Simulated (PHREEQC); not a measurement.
Part of a PHREEQC output (ion-association model, wateq4f.dat) (species under 1e-09 mol/kgw left out):

```
Initial solution 1.

-----------------------------Solution composition------------------------------

	Elements           Molality       Moles

	C(4)              5.000e-03   5.000e-03
	Li                1.000e-02   1.000e-02

----------------------------Description of solution----------------------------

                                       pH  =   9.984      Charge balance
                                       pe  =   4.000
                        Activity of water  =   1.000
                 Ionic strength (mol/kgw)  =   1.255e-02
                       Mass of water (kg)  =   1.000e+00
                 Total alkalinity (eq/kg)  =   1.000e-02
                       Total CO2 (mol/kg)  =   5.000e-03
                       Temperature (°C)  =  78.00
                  Electrical balance (eq)  =  -1.440e-16
 Percent error, 100*(Cat-|An|)/(Cat+|An|)  =  -0.00
                               Iterations  =   9
                                  Total H  = 1.110173e+02
                                  Total O  = 5.552367e+01

----------------------------Distribution of species----------------------------

                                               Log       Log       Log    mole V
   Species          Molality    Activity  Molality  Activity     Gamma  cm³/mol

   OH-             2.451e-03   2.153e-03    -2.611    -2.667    -0.056     (0)
   H2O             5.551e+01   9.997e-01     1.744    -0.000     0.000     18.52
C(4)          5.000e-03
   CO3-2           2.550e-03   1.567e-03    -2.594    -2.805    -0.212     (0)
   HCO3-           2.450e-03   2.169e-03    -2.611    -2.664    -0.053     (0)
   CO2             4.817e-07   4.831e-07    -6.317    -6.316     0.001     (0)
Li            1.000e-02
   Li+             1.000e-02   8.874e-03    -2.000    -2.052    -0.052     (0)

------------------------------Saturation indices-------------------------------

  Phase               SI** log IAP   log K(351 K,   1 atm)

  CO2(g)           -4.43     -6.32   -1.89  CO2
  H2(g)           -27.97    -31.31   -3.34  H2
  H2O(g)           -0.35     -0.00    0.35  H2O
  O2(g)           -12.13    -15.23   -3.10  O2

**For a gas, SI = log10(fugacity). Fugacity = pressure * phi / 1 atm.
  For ideal gases, phi = 1.
```

Question: What share of the C does its main species hold, and what mean charge does dissolved C carry?

Answer: CO3-2 holds 51 % of the C; over all its species the charge per C is -1.51.

This is a speciation only: nothing precipitates in the calculation. Species that the database lacks are ignored. At this temperature some constants are extrapolated from 25 °C, and those without enthalpy data are left unchanged. Rows of some solids may be left out of the saturation table. The pe isn't typed and stays at its default of 4, so the indices of metals, sulfur and redox gases mean little. Solids whose constants lack an enthalpy keep their 25 °C log K in the table.
